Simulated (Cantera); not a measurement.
Cantera run:

```python
import numpy as np
import cantera as ct

gas_names = """
    CL2 CL CCL4 TiCL3 TiCL4
""".split()
cond_names = """
    TiC(s) TiC(L) C(gr) TiCL2(s) TiCL4(L)
""".split()


def load(file, names, dense=False):
    # The tables refer to 1 bar. Condensed volumes are neglected.
    table = {s.name: s for s in ct.Species.list_from_file(file)}
    out = []
    for n in names:
        d = dict(table[n].input_data)
        d["thermo"] = dict(d["thermo"], **{"reference-pressure": 1e5})
        if dense:
            d["equation-of-state"] = {"model": "constant-volume", "density": "1e6 g/cm^3"}
        out.append(ct.Species.from_dict(d))
    return out


species = {s.name: s for s in load("nasa_gas.yaml", gas_names) + load("nasa_condensed.yaml", cond_names)}
# Each term lists the table entries of one substance; the one whose range holds T is used.
reactions = {
    'TiC + Cl2(g) = C + TiCl2':
        [(-1, ['TiC(s)', 'TiC(L)']), (-1, ['CL2']), (1, ['C(gr)']), (1, ['TiCL2(s)'])],
    'C + TiCl4 = 4 Cl(g) + TiC':
        [(-1, ['C(gr)']), (-1, ['TiCL4(L)']), (4, ['CL']), (1, ['TiC(s)', 'TiC(L)'])],
    'CCl4(g) + 4 TiCl3(g) = C + 4 TiCl4(g)':
        [(-1, ['CCL4']), (-4, ['TiCL3']), (1, ['C(gr)']), (4, ['TiCL4'])],
}


def pick(names, T):
    return next(species[n] for n in names if species[n].thermo.min_temp <= T <= species[n].thermo.max_temp)


results = []
for label, terms in reactions.items():
    print(label)
    print("     T/K   dH/kJ  dS/(J/K)   dG/kJ   log10 K")
    for T in [300, 373, 398, 423, 448, 473, 498, 523, 548]:
        used = [(nu, pick(names, T)) for nu, names in terms]
        dH = sum(nu * s.thermo.h(T) for nu, s in used) / 1e6
        dS = sum(nu * s.thermo.s(T) for nu, s in used) / 1e3
        dG = dH - T * dS / 1e3
        logK = -dG * 1e6 / (ct.gas_constant * T * np.log(10))
        results.append((label, T, dH, dS, dG, logK, [s.name for _, s in used]))
        print(f"{T:8g} {dH:8.1f} {dS:8.1f} {dG:8.1f} {logK:8.2f}")
```

It prints:

```
TiC + Cl2(g) = C + TiCl2
     T/K   dH/kJ  dS/(J/K)   dG/kJ   log10 K
     300   -331.4   -154.2   -285.1    49.64
     373   -330.6   -152.0   -273.9    38.36
     398   -330.4   -151.4   -270.1    35.45
     423   -330.2   -150.8   -266.4    32.89
     448   -329.9   -150.3   -262.6    30.62
     473   -329.7   -149.8   -258.9    28.59
     498   -329.5   -149.3   -255.1    26.76
     523   -329.2   -148.8   -251.4    25.11
     548   -329.0   -148.3   -247.7    23.61
C + TiCl4 = 4 Cl(g) + TiC
     T/K   dH/kJ  dS/(J/K)   dG/kJ   log10 K
     300   1105.2    426.6    977.2  -170.15
     373   1103.0    420.0    946.3  -132.52
     398   1102.3    418.2    935.9  -122.82
     423   1101.6    416.5    925.4  -114.28
     448   1100.9    415.0    915.0  -106.69
     473   1100.3    413.6    904.7   -99.90
     498   1099.6    412.2    894.4   -93.81
     523   1099.0    411.0    884.1   -88.29
     548   1098.4    409.8    873.8   -83.29
CCl4(g) + 4 TiCl3(g) = C + 4 TiCl4(g)
     T/K   dH/kJ  dS/(J/K)   dG/kJ   log10 K
     300   -799.6   -152.1   -753.9   131.27
     373   -798.6   -149.2   -742.9   104.04
     398   -798.4   -148.7   -739.2    97.02
     423   -798.2   -148.2   -735.5    90.82
     448   -798.1   -147.9   -731.8    85.32
     473   -798.0   -147.7   -728.1    80.41
     498   -797.9   -147.5   -724.4    75.98
     523   -797.8   -147.3   -720.7    71.98
     548   -797.8   -147.2   -717.1    68.35
```

Standard-state values (1 bar) from the NASA 1993 polynomials, evaluated with Cantera. TiC: taken at fixed stoichiometry. Condensed species are held in their standard states even where they would react or evaporate.
